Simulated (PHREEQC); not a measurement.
Part of a PHREEQC output (ion-association model, phreeqc.dat) (species under 1e-09 mol/kgw left out):

```
Initial solution 1.

-----------------------------Solution composition------------------------------

	Elements           Molality       Moles

	B                 2.200e-01   2.200e-01
	F                 1.950e-01   1.950e-01
	N(-3)             6.550e-02   6.550e-02
	Si                3.200e-02   3.200e-02

----------------------------Description of solution----------------------------

                                       pH  =   3.580      Charge balance
                                       pe  =   4.000
    Specific Conductance (µS/cm,  20°C)  = 3838
                        Density (g/cm³)  =   1.00730
                               Volume (L)  =   1.01199
                        Activity of water  =   0.995
                 Ionic strength (mol/kgw)  =   8.409e-02
                       Mass of water (kg)  =   1.000e+00
                 Total alkalinity (eq/kg)  =  -1.295e-01
                       Temperature (°C)  =  20.00
                  Electrical balance (eq)  =   3.051e-14
 Percent error, 100*(Cat-|An|)/(Cat+|An|)  =   0.00
                               Iterations  =   8
                                  Total H  = 1.119349e+02
                                  Total O  = 5.616570e+01

----------------------------Distribution of species----------------------------

                                               Log       Log       Log    mole V
   Species          Molality    Activity  Molality  Activity     Gamma  cm³/mol

   H+              3.158e-04   2.632e-04    -3.501    -3.580    -0.079      0.00
   H2O             5.551e+01   9.945e-01     1.744    -0.002     0.000     18.05
B             2.200e-01
   H3BO3           1.932e-01   1.969e-01    -0.714    -0.706     0.008     38.83
   BF4-            1.155e-02   9.153e-03    -1.938    -2.038    -0.101     (0)
   BF2(OH)2-       9.457e-03   7.496e-03    -2.024    -2.125    -0.101     (0)
   BF3OH-          5.661e-03   4.487e-03    -2.247    -2.348    -0.101     (0)
   BF(OH)3-        1.763e-04   1.397e-04    -3.754    -3.855    -0.101     (0)
   H2BO3-          4.950e-07   3.924e-07    -6.305    -6.406    -0.101     (0)
F             1.950e-01
   SiF6-2          1.827e-02   7.314e-03    -1.738    -2.136    -0.398     43.16
   BF4-            1.155e-02   9.153e-03    -1.938    -2.038    -0.101     (0)
   BF2(OH)2-       9.457e-03   7.496e-03    -2.024    -2.125    -0.101     (0)
   BF3OH-          5.661e-03   4.487e-03    -2.247    -2.348    -0.101     (0)
   F-              2.421e-03   1.879e-03    -2.616    -2.726    -0.110     -1.15
   HF              6.657e-04   6.787e-04    -3.177    -3.168     0.008     12.26
   BF(OH)3-        1.763e-04   1.397e-04    -3.754    -3.855    -0.101     (0)
   HF2-            5.921e-06   4.693e-06    -5.228    -5.329    -0.101     22.04
N(-3)         6.550e-02
   NH4+            6.550e-02   4.986e-02    -1.184    -1.302    -0.119     17.98
   NH3             7.391e-08   7.535e-08    -7.131    -7.123     0.008     24.19
Si            3.200e-02
   SiF6-2          1.827e-02   7.314e-03    -1.738    -2.136    -0.398     43.16
   H4SiO4          1.373e-02   1.400e-02    -1.862    -1.854     0.008     52.53
   H3SiO4-         8.366e-09   6.550e-09    -8.077    -8.184    -0.106     28.07

------------------------------Saturation indices-------------------------------

  Phase               SI** log IAP   log K(293 K,   1 atm)

  Chalcedony        1.76     -1.85   -3.61  SiO2
  H2(g)           -15.20    -18.29   -3.09  H2
  H2O(g)           -1.64     -0.00    1.63  H2O
  NH3(g)           -9.03     -7.12    1.90  NH3
  O2(g)           -54.60    -57.45   -2.85  O2
  Quartz            2.21     -1.85   -4.06  SiO2
  SiO2(a)           0.90     -1.85   -2.75  SiO2

**For a gas, SI = log10(fugacity). Fugacity = pressure * phi / 1 atm.
  For ideal gases, phi = 1.
```

### Question
What share of the F does its main species hold, and what mean charge does dissolved F carry?

### Answer
SiF6-2 holds 56 % of the F; over all its species the charge per F is -0.34.

No solid was allowed to form. Examples of supersaturated solids here: SiO2(a), Quartz (slow to form). Others may be too. SiF6-2 is the database's only silicon fluoride. Real BF4- forms and hydrolyses slowly; the run takes it at equilibrium. Rows of some solids may be left out of the saturation table. The pe isn't typed and stays at its default of 4, so the indices of metals, sulfur and redox gases mean little. The printed conductance leaves out ions that have no diffusion coefficient in the database.
